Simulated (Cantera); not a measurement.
Input (Python, Cantera):

```python
import numpy as np
import cantera as ct

gas = ct.Solution("gri30.yaml")


def delay(T, t_max=10):
    gas.TPX = T, 510000, {'C2H4': 1, 'O2': 6.98, 'N2': 26.2}
    reactor = ct.IdealGasConstPressureReactor(gas, clone=False)
    net = ct.ReactorNet([reactor])
    net.rtol, net.atol = 1e-8, 1e-16
    while net.time < t_max:
        t_old, T_old = net.time, reactor.T
        net.step()
        if reactor.T > T + 400:  # ignition: a rise of 400 K
            return t_old + (T + 400 - T_old) / (reactor.T - T_old) * (net.time - t_old)
    return np.nan


taus = []
for T in [1000, 1050, 1100, 1150, 1200, 1250, 1300, 1350, 1400]:
    taus.append(delay(T))
    print(f"T0 = {T:6g} K   tau = {taus[-1]:.4e} s")
```

It prints:

```
T0 =   1000 K   tau = 1.2827e-01 s
T0 =   1050 K   tau = 3.8931e-02 s
T0 =   1100 K   tau = 9.9515e-03 s
T0 =   1150 K   tau = 2.4640e-03 s
T0 =   1200 K   tau = 6.9079e-04 s
T0 =   1250 K   tau = 2.0991e-04 s
T0 =   1300 K   tau = 7.4314e-05 s
T0 =   1350 K   tau = 3.6674e-05 s
T0 =   1400 K   tau = 2.2708e-05 s
```

Model: GRI-Mech 3.0 (53 species, 325 reactions), integrated in Cantera. GRI-Mech 3.0 was tuned for natural gas; its chemistry of ethylene as a main component is partial and can be far from experiment.
